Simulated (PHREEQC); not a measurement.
PHREEQC input (ion-association model, phreeqc.dat):

```
SOLUTION 1
  temp 20
  units mol/kgw
  pH 7 charge
  F 0.1342
  Na 0.13
  P 0.003
END
```

Output (species under 1e-08 mol/kgw left out):

```
Initial solution 1.

-----------------------------Solution composition------------------------------

	Elements           Molality       Moles

	F                 1.342e-01   1.342e-01
	Na                1.300e-01   1.300e-01
	P                 3.000e-03   3.000e-03

----------------------------Description of solution----------------------------

                                       pH  =   4.381      Charge balance
                                       pe  =   4.000
    Specific Conductance (µS/cm,  20°C)  = 9446
                        Density (g/cm³)  =   1.00408
                               Volume (L)  =   1.00175
                        Activity of water  =   0.996
                 Ionic strength (mol/kgw)  =   1.252e-01
                       Mass of water (kg)  =   1.000e+00
                 Total alkalinity (eq/kg)  =  -7.200e-03
                       Temperature (°C)  =  20.00
                  Electrical balance (eq)  =   3.500e-14
 Percent error, 100*(Cat-|An|)/(Cat+|An|)  =   0.00
                               Iterations  =   8
                                  Total H  = 1.110256e+02
                                  Total O  = 5.551822e+01

----------------------------Distribution of species----------------------------

                                               Log       Log       Log    mole V
   Species          Molality    Activity  Molality  Activity     Gamma  cm³/mol

   H+              5.088e-05   4.159e-05    -4.293    -4.381    -0.088      0.00
   H2O             5.551e+01   9.956e-01     1.744    -0.002     0.000     18.05
F             1.342e-01
   F-              1.200e-01   8.953e-02    -0.921    -1.048    -0.127     -1.10
   HF              4.963e-03   5.108e-03    -2.304    -2.292     0.013     12.26
   NaF             4.849e-03   4.991e-03    -2.314    -2.302     0.013      7.06
   HF2-            2.184e-03   1.683e-03    -2.661    -2.774    -0.113     22.10
Na            1.300e-01
   Na+             1.252e-01   9.688e-02    -0.903    -1.014    -0.111     -1.32
   NaF             4.849e-03   4.991e-03    -2.314    -2.302     0.013      7.06
   NaHPO4-         8.159e-07   6.332e-07    -6.088    -6.198    -0.110     42.00
P             3.000e-03
   H2PO4-          2.977e-03   2.310e-03    -2.526    -2.636    -0.110     33.74
   H3PO4           1.294e-05   1.331e-05    -4.888    -4.876     0.013     47.12
   HPO4-2          9.517e-06   3.352e-06    -5.022    -5.475    -0.453      8.02
   NaHPO4-         8.159e-07   6.332e-07    -6.088    -6.198    -0.110     42.00

------------------------------Saturation indices-------------------------------

  Phase               SI** log IAP   log K(293 K,   1 atm)

  H2(g)           -16.80    -19.89   -3.09  H2
  H2O(g)           -1.64     -0.00    1.63  H2O
  O2(g)           -51.39    -54.24   -2.85  O2

**For a gas, SI = log10(fugacity). Fugacity = pressure * phi / 1 atm.
  For ideal gases, phi = 1.
```

Precipitation was switched off in this run. Species that the database lacks are ignored. Rows of some solids may be left out of the saturation table. The pe isn't typed and stays at its default of 4, so the indices of metals, sulfur and redox gases mean little.
